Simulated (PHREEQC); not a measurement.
Part of a PHREEQC output (ion-association model, phreeqc.dat) (species under 1e-09 mol/kgw left out):

```
Initial solution 1.

-----------------------------Solution composition------------------------------

	Elements           Molality       Moles

	B                 2.200e-01   2.200e-01
	Cl                1.900e-01   1.900e-01
	Cu(2)             1.500e-03   1.500e-03
	S(6)              1.500e-03   1.500e-03

----------------------------Description of solution----------------------------

                                       pH  =   0.834      Charge balance
                                       pe  =   4.000
    Specific Conductance (µS/cm,  90°C)  = 174908
                        Density (g/cm³)  =   0.97351
                               Volume (L)  =   1.04854
                        Activity of water  =   0.990
                 Ionic strength (mol/kgw)  =   1.910e-01
                       Mass of water (kg)  =   1.000e+00
                 Total alkalinity (eq/kg)  =  -1.900e-01
                       Temperature (°C)  =  90.00
                  Electrical balance (eq)  =  -2.994e-17
 Percent error, 100*(Cat-|An|)/(Cat+|An|)  =  -0.00
                               Iterations  =  11
                                  Total H  = 1.118624e+02
                                  Total O  = 5.617222e+01

----------------------------Distribution of species----------------------------

                                               Log       Log       Log    mole V
   Species          Molality    Activity  Molality  Activity     Gamma  cm³/mol

   H+              1.886e-01   1.466e-01    -0.725    -0.834    -0.109      0.00
   H2O             5.551e+01   9.898e-01     1.744    -0.004     0.000     18.66
B             2.200e-01
   H3BO3           2.200e-01   2.299e-01    -0.658    -0.638     0.019     42.04
   H2BO3-          3.333e-09   2.390e-09    -8.477    -8.622    -0.144     (0)
Cl            1.900e-01
   Cl-             1.889e-01   1.298e-01    -0.724    -0.887    -0.163     17.52
   CuCl+           9.456e-04   6.536e-04    -3.024    -3.185    -0.160     -7.13
   CuCl2           7.766e-05   8.115e-05    -4.110    -4.091     0.019     70.03
   CuCl3-          1.392e-07   9.624e-08    -6.856    -7.017    -0.160     (0)
Cu(2)         1.500e-03
   CuCl+           9.456e-04   6.536e-04    -3.024    -3.185    -0.160     -7.13
   Cu+2            4.761e-04   1.371e-04    -3.322    -3.863    -0.541    -27.38
   CuCl2           7.766e-05   8.115e-05    -4.110    -4.091     0.019     70.03
   CuSO4           5.151e-07   5.382e-07    -6.288    -6.269     0.019     17.28
   CuCl3-          1.392e-07   9.624e-08    -6.856    -7.017    -0.160     (0)
S(6)          1.500e-03
   HSO4-           1.447e-03   1.038e-03    -2.839    -2.984    -0.144     41.74
   SO4-2           5.226e-05   1.330e-05    -4.282    -4.876    -0.594     16.92
   CuSO4           5.151e-07   5.382e-07    -6.288    -6.269     0.019     17.28

------------------------------Saturation indices-------------------------------

  Phase               SI** log IAP   log K(363 K,   1 atm)

  H2(g)            -9.93    -13.05   -3.12  H2
  H2O(g)           -0.17     -0.00    0.16  H2O
  O2(g)           -45.96    -49.07   -3.11  O2

**For a gas, SI = log10(fugacity). Fugacity = pressure * phi / 1 atm.
  For ideal gases, phi = 1.
```

Question: What share of the S does its main species hold, and what mean charge does dissolved S carry?

Answer: HSO4- holds 96 % of the S; over all its species the charge per S is -1.03.

No solid was allowed to form. Constants without temperature data keep their 25 °C values here. Rows of some solids may be left out of the saturation table. The pe isn't typed and stays at its default of 4, so the indices of metals, sulfur and redox gases mean little. Solids whose constants lack an enthalpy keep their 25 °C log K in the table.
